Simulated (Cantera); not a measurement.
A closed system holds: 1 mol FeS2, a varied amount of SO3, 2 mol CO2, held at 1 atm.

Equilibrium computed with Cantera from the NASA thermochemical tables; the gas is ideal and each condensed phase is pure. Candidate condensed phases: C, Fe, Fe(CO)5, FeO, FeS, FeSO4, FeS2, Fe2O3, Fe2(SO4)3, Fe3O4, S; 25 gas species. Mutual solubility and eutectic melting of coexisting phases are not modelled. FeS: taken at fixed stoichiometry. Equilibrium is a limit: real reactors are often held back by kinetics, nucleation or transport.

Stable condensed phases, one row left out:

```
T in K \ n(SO3) in mol
         0.24 0.46 0.68  0.9  1.1  1.3  1.6
   1325     A    A    A    A    A    B    B
   1250     A    A    A    A    A    A    B
   1175     A    A    A    A    A    A    B
   1025     A    A    A    A    A    A    A
    950     C    C    C    A    A    A    A
    875     C    D    D    D    D    D    D
    800     D    D    D    D    D    D    D
    725     D    D    D    D    D    D    D
```

A: FeS; B: FeS + Fe3O4; C: FeS + FeS2; D: FeS2 + Fe3O4.

Question: Give the row for 1100 K.

Answer: 0.24: FeS; 0.46: FeS; 0.68: FeS; 0.9: FeS; 1.1: FeS; 1.3: FeS; 1.6: FeS + Fe3O4.
